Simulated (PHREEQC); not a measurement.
PHREEQC input (ion-association model, wateq4f.dat):

```
SOLUTION 1
  temp 91
  units mol/kgw
  pH 7 charge
  Se(4) 0.00067
  Cl 0.000144
  Fe(3) 4.8e-05
END
```

Output (species under 1e-12 mol/kgw left out):

```
Initial solution 1.

-----------------------------Solution composition------------------------------

	Elements           Molality       Moles

	Cl                1.440e-04   1.440e-04
	Fe(3)             4.800e-05   4.800e-05
	Se(4)             6.700e-04   6.700e-04

----------------------------Description of solution----------------------------

                                       pH  =   3.238      Charge balance
                                       pe  =   4.000
                        Activity of water  =   1.000
                 Ionic strength (mol/kgw)  =   6.636e-04
                       Mass of water (kg)  =   1.000e+00
                 Total alkalinity (eq/kg)  =  -1.436e-03
                       Temperature (°C)  =  91.00
                  Electrical balance (eq)  =   1.036e-15
 Percent error, 100*(Cat-|An|)/(Cat+|An|)  =   0.00
                               Iterations  =  10
                                  Total H  = 1.110139e+02
                                  Total O  = 5.550831e+01

----------------------------Distribution of species----------------------------

                                               Log       Log       Log    mole V
   Species          Molality    Activity  Molality  Activity     Gamma  cm³/mol

   H+              5.964e-04   5.775e-04    -3.224    -3.238    -0.014      0.00
   OH-             6.918e-10   6.688e-10    -9.160    -9.175    -0.015     (0)
   H2O             5.551e+01   1.000e+00     1.744    -0.000     0.000     18.68
Cl            1.440e-04
   Cl-             1.440e-04   1.392e-04    -3.842    -3.856    -0.015     (0)
   FeCl+2          8.246e-10   7.217e-10    -9.084    -9.142    -0.058     (0)
Fe(3)         4.800e-05
   Fe(OH)2+        3.835e-05   3.710e-05    -4.416    -4.431    -0.014     (0)
   FeOH+2          9.521e-06   8.333e-06    -5.021    -5.079    -0.058     (0)
   Fe(OH)3         8.723e-08   8.724e-08    -7.059    -7.059     0.000     (0)
   Fe+3            4.138e-08   3.095e-08    -7.383    -7.509    -0.126     (0)
   FeCl+2          8.246e-10   7.217e-10    -9.084    -9.142    -0.058     (0)
   Fe2(OH)2+4      3.432e-10   2.003e-10    -9.464    -9.698    -0.234     (0)
   Fe(OH)4-        1.250e-12   1.209e-12   -11.903   -11.918    -0.014     (0)
Se(4)         6.700e-04
   HSeO3-          5.099e-04   4.930e-04    -3.293    -3.307    -0.015     (0)
   H2SeO3          1.601e-04   1.601e-04    -3.796    -3.796     0.000     (0)
   SeO3-2          3.089e-09   2.700e-09    -8.510    -8.569    -0.058     (0)

------------------------------Saturation indices-------------------------------

  Phase               SI** log IAP   log K(364 K,   1 atm)

  Fe(OH)2.7Cl.3     3.12      0.08   -3.04  Fe(OH)2.7Cl0.3
  Fe(OH)3(a)       -2.68      2.21    4.89  Fe(OH)3
  Fe2(SeO3)3       -5.29    -40.72  -35.43  Fe2(SeO3)3
  Goethite          5.13      2.21   -2.92  FeOOH
  H2(g)           -14.48    -17.86   -3.38  H2
  H2O(g)           -0.11     -0.00    0.11  H2O
  Hematite         12.52      4.41   -8.11  Fe2O3
  Maghemite        -1.97      4.41    6.39  Fe2O3
  O2(g)           -36.11    -39.22   -3.11  O2
  SeO2             -6.67    -15.05   -8.38  SeO2

**For a gas, SI = log10(fugacity). Fugacity = pressure * phi / 1 atm.
  For ideal gases, phi = 1.
```

Precipitation was switched off in this run. Examples of supersaturated solids here: Hematite (slow to form), Goethite (slow to form). Others may be too. Away from 25 °C the constants follow the database's enthalpies or fits; those with neither stay at their 25 °C values. Rows of some solids may be left out of the saturation table. The pe isn't typed and stays at its default of 4, so the indices of metals, sulfur and redox gases mean little. Solids whose constants lack an enthalpy keep their 25 °C log K in the table.
